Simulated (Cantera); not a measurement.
A closed system holds: 1 mol (CH₃)₂SiCl₂, 1.3 mol C₂H₂, 520 mol H₂.

Cantera equilibrium calculation (NASA polynomials, part measured and part estimated; ideal gas, pure solids and liquids). Candidate condensed phases: C, C₆H₆, C₇H₈, C₈H₁₈, Si, SiC; 109 gas species. The feed counts by its element totals alone. The tables' values for SiCl₃ are old estimates. Equilibrium is a limit: real reactors are often held back by kinetics, nucleation or transport.

Problem. What condenses at these points (T in °C, P in Pa): (2052, 1600); (1352, 200); (1652, 3200); (2252, 6300); (2052, 25000); (1252, 13000); (1852, 400)?

Solution. 
| T (°C) | P in Pa | condensed phases | Si condensed (%) |
|---|---|---|---|
| 2052 | 1600 | gas only | 0.0 |
| 1352 | 200 | C + SiC | 99.9 |
| 1652 | 3200 | C + SiC | 98.3 |
| 2252 | 6300 | gas only | 0.0 |
| 2052 | 25000 | SiC | 32.3 |
| 1252 | 13000 | C + SiC | 100.0 |
| 1852 | 400 | C | 0.0 |
